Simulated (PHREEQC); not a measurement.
Part of a PHREEQC output (ion-association model, wateq4f.dat) (species under 1e-09 mol/kgw left out):

```
Initial solution 1.

-----------------------------Solution composition------------------------------

	Elements           Molality       Moles

	Cu(2)             1.300e-01   1.300e-01
	S(6)              1.300e-01   1.300e-01
	Tma               1.400e-01   1.400e-01

----------------------------Description of solution----------------------------

                                       pH  =   7.602      Charge balance
                                       pe  =   4.000
                        Activity of water  =   0.994
                 Ionic strength (mol/kgw)  =   4.401e-01
                       Mass of water (kg)  =   1.000e+00
                 Total alkalinity (eq/kg)  =   1.400e-01
                       Temperature (°C)  =  25.00
                  Electrical balance (eq)  =   1.858e-13
 Percent error, 100*(Cat-|An|)/(Cat+|An|)  =   0.00
                               Iterations  =   9
                                  Total H  = 1.111524e+02
                                  Total O  = 5.616622e+01

----------------------------Distribution of species----------------------------

                                               Log       Log       Log    mole V
   Species          Molality    Activity  Molality  Activity     Gamma  cm³/mol

   OH-             6.189e-07   3.978e-07    -6.208    -6.400    -0.192     (0)
   H+              3.255e-08   2.502e-08    -7.487    -7.602    -0.114      0.00
   H2O             5.551e+01   9.942e-01     1.744    -0.003     0.000     18.07
Cu(2)         1.300e-01
   Cu2(OH)2+2      5.557e-02   1.587e-02    -1.255    -1.799    -0.544     (0)
   Cu(OH)2         1.429e-02   1.581e-02    -1.845    -1.801     0.044     (0)
   CuSO4           2.438e-03   2.698e-03    -2.613    -2.569     0.044     (0)
   Cu+2            1.850e-03   4.792e-04    -2.733    -3.319    -0.587     (0)
   CuOH+           2.887e-04   1.904e-04    -3.539    -3.720    -0.181     (0)
   Cu(OH)3-        5.179e-08   3.786e-08    -7.286    -7.422    -0.136     (0)
S(6)          1.300e-01
   SO4-2           1.276e-01   2.757e-02    -0.894    -1.560    -0.665     (0)
   CuSO4           2.438e-03   2.698e-03    -2.613    -2.569     0.044     (0)
   HSO4-           9.938e-08   6.706e-08    -7.003    -7.174    -0.171     (0)
Tma           1.400e-01
   Tma+            1.400e-01   9.233e-02    -0.854    -1.035    -0.181     (0)

------------------------------Saturation indices-------------------------------

  Phase               SI** log IAP   log K(298 K,   1 atm)

  Antlerite        10.59     18.88    8.29  Cu3(OH)4SO4
  Brochantite      15.42     30.76   15.34  Cu4(OH)6SO4
  Chalcanthite     -2.25     -4.89   -2.64  CuSO4:5H2O
  Cu(OH)2           3.24     11.88    8.64  Cu(OH)2
  CuOCuSO4         -4.53      7.00   11.53  CuO:CuSO4
  CuSO4            -7.89     -4.88    3.01  CuSO4
  H2(g)           -23.20    -26.35   -3.15  H2
  H2O(g)           -1.51     -0.00    1.51  H2O
  Langite          13.97     30.76   16.79  Cu4(OH)6SO4:H2O
  O2(g)           -36.79    -39.68   -2.89  O2
  Tenorite          4.26     11.88    7.62  CuO

**For a gas, SI = log10(fugacity). Fugacity = pressure * phi / 1 atm.
  For ideal gases, phi = 1.
```

Problem. What share of the S does its main species hold, and what mean charge does dissolved S carry?

Solution. SO4-2 holds 98 % of the S; over all its species the charge per S is -1.96.

This is a speciation only: nothing precipitates in the calculation. Examples of supersaturated solids here: Brochantite, Antlerite. Others may be too. Species that the database lacks are ignored. (CH3)4N+ isn't in the database: it is added as a free cation with an ion size of 4 Å. The database's constant for dissolved Cu(OH)2 is higher than later reviews accept. Rows of some solids may be left out of the saturation table. The pe isn't typed and stays at its default of 4, so the indices of metals, sulfur and redox gases mean little.
